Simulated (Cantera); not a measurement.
Feed: 1 mol CH3F, a varied amount of Si, 0.24 mol H2, held at 0.100 bar.

These are equilibrium values from Cantera (NASA tables, ideal gas, pure condensed phases), not measurements of a reactor. Candidate condensed phases: C, C6H6, C7H8, C8H18, Si, SiC; 113 gas species. Mutual solubility and eutectic melting of coexisting phases are not modelled. The tables' values for SiF2, SiF3 are old estimates. Equilibrium is a limit: real reactors are often held back by kinetics, nucleation or transport.

Stable condensed phases, one row left out:

```
T in K \ n(Si) in mol
         0.035 0.049  0.07   0.1  0.14   0.2  0.29  0.41  0.58  0.83   1.2   1.7
   3075      A     A     A     A     A     A     A     A     A     A     B     B
   2775      A     A     A     A     A     A     A     A     A     A     A     C
   2625      A     A     A     A     A     A     A     A     C     C     C     D
   2475      A     A     A     A     A     A     A     C     C     C     C     E
   2325      A     A     A     A     A     A     A     C     C     C     C     E
   2175      A     A     A     A     A     A     A     C     C     C     C     E
   2025      A     A     A     A     A     A     C     C     C     C     C     E
   1875      A     A     A     A     A     A     C     C     C     C     C     E
   1725      A     A     A     A     A     A     C     C     C     C     C     E
   1575      A     A     A     A     A     A     C     C     C     C     C     E
   1425      A     A     A     A     A     A     C     C     C     C     C     E
```

A: C; B: gas only; C: C + SiC; D: SiC; E: Si + SiC.

### Question
Give the row for 2925 K.

### Answer
0.035: C; 0.049: C; 0.07: C; 0.1: C; 0.14: C; 0.2: C; 0.29: C; 0.41: C; 0.58: C; 0.83: C; 1.2: C; 1.7: gas only.
